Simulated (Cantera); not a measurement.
Standard-state values (1 bar) from the NASA 1993 polynomials, evaluated with Cantera. Values are per mole of reaction as written; species without (g) are pure solids or liquids, kept so even where they would boil at 1 bar.

**Question.** Between 300 and 1025 K, where is each reaction favourable under standard conditions?
- 2 K + F₂(g) + 2 HF(g) → 2 KHF₂

**Answer.** 
- 2 K + F₂(g) + 2 HF(g) → 2 KHF₂: ΔG° is -1176 kJ at 300 K and -882 kJ at 1025 K; it stays negative (K > 1). ΔH° is -1254 kJ and ΔS° -363 J/K at 1025 K.
